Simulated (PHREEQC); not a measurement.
PHREEQC input (ion-association model, wateq4f.dat):

```
SOLUTION 1
  temp 25
  units mol/kgw
  pH 7 charge
  F 0.23
  Na 0.0098
  Cl 0.00027
  Li 0.00027
END
```

Output:

```
Initial solution 1.

-----------------------------Solution composition------------------------------

	Elements           Molality       Moles

	Cl                2.700e-04   2.700e-04
	F                 2.300e-01   2.300e-01
	Li                2.700e-04   2.700e-04
	Na                9.800e-03   9.800e-03

----------------------------Description of solution----------------------------

                                       pH  =   2.113      Charge balance
                                       pe  =   4.000
                        Activity of water  =   0.997
                 Ionic strength (mol/kgw)  =   1.866e-02
                       Mass of water (kg)  =   1.000e+00
                 Total alkalinity (eq/kg)  =  -2.202e-01
                       Temperature (°C)  =  25.00
                  Electrical balance (eq)  =   2.408e-13
 Percent error, 100*(Cat-|An|)/(Cat+|An|)  =   0.00
                               Iterations  =   9
                                  Total H  = 1.112326e+02
                                  Total O  = 5.550622e+01

----------------------------Distribution of species----------------------------

                                               Log       Log       Log    mole V
   Species          Molality    Activity  Molality  Activity     Gamma  cm³/mol

   H+              8.639e-03   7.706e-03    -2.064    -2.113    -0.050      0.00
   OH-             1.487e-12   1.295e-12   -11.828   -11.888    -0.060     (0)
   H2O             5.551e+01   9.966e-01     1.744    -0.001     0.000     18.07
Cl            2.700e-04
   Cl-             2.700e-04   2.352e-04    -3.569    -3.629    -0.060     (0)
F             2.300e-01
   HF              1.245e-01   1.250e-01    -0.905    -0.903     0.002     (0)
   H2F2            4.056e-02   4.073e-02    -1.392    -1.390     0.002     (0)
   F-              1.243e-02   1.082e-02    -1.906    -1.966    -0.060     (0)
   HF2-            5.961e-03   5.189e-03    -2.225    -2.285    -0.060     (0)
   NaF             5.290e-05   5.313e-05    -4.277    -4.275     0.002     (0)
H(0)          8.373e-16
   H2              4.186e-16   4.204e-16   -15.378   -15.376     0.002     (0)
Li            2.700e-04
   Li+             2.700e-04   2.379e-04    -3.569    -3.624    -0.055     (0)
Na            9.800e-03
   Na+             9.747e-03   8.535e-03    -2.011    -2.069    -0.058     (0)
   NaF             5.290e-05   5.313e-05    -4.277    -4.275     0.002     (0)
O(0)          0.000e+00
   O2              0.000e+00   0.000e+00   -61.632   -61.630     0.002     (0)

------------------------------Saturation indices-------------------------------

  Phase               SI** log IAP   log K(298 K,   1 atm)

  H2(g)           -12.23    -15.38   -3.15  H2
  H2O(g)           -1.51     -0.00    1.51  H2O
  Halite           -7.28     -5.70    1.58  NaCl
  O2(g)           -58.74    -61.63   -2.89  O2

**For a gas, SI = log10(fugacity). Fugacity = pressure * phi / 1 atm.
  For ideal gases, phi = 1.
```

This is a speciation only: nothing precipitates in the calculation. Species that the database lacks are ignored. wateq4f.dat counts part of the HF as a dimer, H2F2, which phreeqc.dat doesn't know; its constant is uncertain. Rows of some solids may be left out of the saturation table. The pe isn't typed and stays at its default of 4, so the indices of metals, sulfur and redox gases mean little.
